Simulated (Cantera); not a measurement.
Cantera run, input and output.

```python
import numpy as np
import cantera as ct

gas = ct.Solution("gri30.yaml")
gas.TPX = 500, 630000, {'C2H6': 1, 'O2': 2.06, 'N2': 7.74}
inlet = ct.Reservoir(gas, clone=True)
gas.equilibrate("HP")  # start burning
reactor = ct.IdealGasConstPressureReactor(gas, energy="on", clone=False)
exhaust = ct.Reservoir(gas, clone=True)
tau = [0.065, 0.025, 0.0097, 0.0037, 0.0014, 0.00056, 0.00022, 8.3e-05, 3.2e-05][0]
for a, b in ((inlet, reactor), (reactor, exhaust)):
    ct.MassFlowController(a, b, mdot=lambda t: reactor.mass / tau)
net = ct.ReactorNet([reactor])
show = ['C2H6', 'O2', 'O', 'HCN', 'C2H4', 'HO2', 'N2O']

rows = []
print(f"{'tau/s':>10s}{'T/K':>9s}" + "".join(f"{s:>11s}" for s in show))
for tau in [0.065, 0.025, 0.0097, 0.0037, 0.0014, 0.00056, 0.00022, 8.3e-05, 3.2e-05]:
    net.initial_time = 0.0
    net.advance(30 * tau)
    before = gas.X
    net.advance(40 * tau)
    drift = np.max(np.abs(gas.X - before) / (gas.X + 1e-9))
    rows.append([gas.T, *gas[show].X, drift])
    print(f"{tau:10.3e}{gas.T:9.1f}" + "".join(f"{x:11.3e}" for x in gas[show].X))
```

Output:

```
     tau/s      T/K       C2H6         O2          O        HCN       C2H4        HO2        N2O
 6.500e-02   1982.3  2.346e-06  1.302e-04  1.131e-07  3.328e-05  1.981e-05  4.610e-08  2.149e-09
 2.500e-02   1989.3  5.861e-06  3.025e-04  2.249e-07  4.151e-05  4.249e-05  1.108e-07  2.532e-09
 9.700e-03   1994.0  1.392e-05  6.729e-04  4.744e-07  4.594e-05  8.535e-05  2.633e-07  3.316e-09
 3.700e-03   1992.8  3.302e-05  1.452e-03  1.059e-06  4.697e-05  1.713e-04  6.457e-07  5.019e-09
 1.400e-03   1979.9  7.976e-05  3.004e-03  2.446e-06  4.368e-05  3.491e-04  1.666e-06  8.412e-09
 5.600e-04   1949.5  1.921e-04  5.847e-03  5.445e-06  3.448e-05  7.104e-04  4.398e-06  1.460e-08
 2.200e-04   1878.1  5.630e-04  1.243e-02  1.215e-05  1.659e-05  1.729e-03  1.422e-05  2.905e-08
 8.300e-05    500.0  9.259e-02  1.907e-01 -1.513e-31 -2.956e-20 -1.081e-16 -5.472e-19 -3.287e-22
 3.200e-05    500.0  9.259e-02  1.907e-01  1.152e-33 -1.003e-23 -3.667e-20 -1.856e-22 -1.115e-25
```

Detailed kinetics in Cantera: GRI-Mech 3.0 (53 species, 325 reactions).
